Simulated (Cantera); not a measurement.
**Stirred combustor or abatement burner**

A perfectly stirred reactor is fed with 2.01 % C₂H₄, 7.54 % O₂, 90.5 % N₂, at 500000 Pa; it is adiabatic with a 598 K inlet, and is followed from long to short residence time, starting on the burning branch (τ in s: 0.13, 0.051, 0.02, 0.0077, 0.003, 0.0012, 0.00045, 0.00018, 6.9e-05, 2.7e-05, 1e-05, 4e-06).

Model: GRI-Mech 3.0 (53 species, 325 reactions), integrated in Cantera. GRI-Mech 3.0 was tuned for natural gas; its chemistry of ethylene as a main component is partial and can be far from experiment.

```json
[
 {"τ (s)": "0.13", "T (K)": "1381", "x C₂H₄": "1.38e-5", "x O₂": "0.0153", "x OH": "6.57e-5", "x HCO": "4.65e-9", "x H₂O": "0.0401"},
 {"τ (s)": "0.051", "T (K)": "1378", "x C₂H₄": "2.46e-5", "x O₂": "0.0155", "x OH": "8.34e-5", "x HCO": "1.26e-8", "x H₂O": "0.0400"},
 {"τ (s)": "0.020", "T (K)": "1371", "x C₂H₄": "4.38e-5", "x O₂": "0.0159", "x OH": "0.000103", "x HCO": "3.45e-8", "x H₂O": "0.0399"},
 {"τ (s)": "0.0077", "T (K)": "1356", "x C₂H₄": "8.31e-5", "x O₂": "0.0169", "x OH": "0.000120", "x HCO": "9.73e-8", "x H₂O": "0.0396"},
 {"τ (s)": "0.0030", "T (K)": "598", "x C₂H₄": "0.0201", "x O₂": "0.0754", "x OH": "<1e-12", "x HCO": "<1e-12", "x H₂O": "<1e-12"},
 {"τ (s)": "0.0012", "T (K)": "598", "x C₂H₄": "0.0201", "x O₂": "0.0754", "x OH": "<1e-12", "x HCO": "<1e-12", "x H₂O": "<1e-12"},
 {"τ (s)": "0.00045", "T (K)": "598", "x C₂H₄": "0.0201", "x O₂": "0.0754", "x OH": "<1e-12", "x HCO": "<1e-12", "x H₂O": "<1e-12"},
 {"τ (s)": "0.00018", "T (K)": "598", "x C₂H₄": "0.0201", "x O₂": "0.0754", "x OH": "<1e-12", "x HCO": "<1e-12", "x H₂O": "<1e-12"},
 {"τ (s)": "6.9e-5", "T (K)": "598", "x C₂H₄": "0.0201", "x O₂": "0.0754", "x OH": "<1e-12", "x HCO": "<1e-12", "x H₂O": "<1e-12"},
 {"τ (s)": "2.7e-5", "T (K)": "598", "x C₂H₄": "0.0201", "x O₂": "0.0754", "x OH": "<1e-12", "x HCO": "<1e-12", "x H₂O": "<1e-12"},
 {"τ (s)": "1.0e-5", "T (K)": "598", "x C₂H₄": "0.0201", "x O₂": "0.0754", "x OH": "<1e-12", "x HCO": "<1e-12", "x H₂O": "<1e-12"},
 {"τ (s)": "4.0e-6", "T (K)": "598", "x C₂H₄": "0.0201", "x O₂": "0.0754", "x OH": "<1e-12", "x HCO": "<1e-12", "x H₂O": "<1e-12"}
]
```
x: mole fraction; the columns are a selection and need not sum to one.
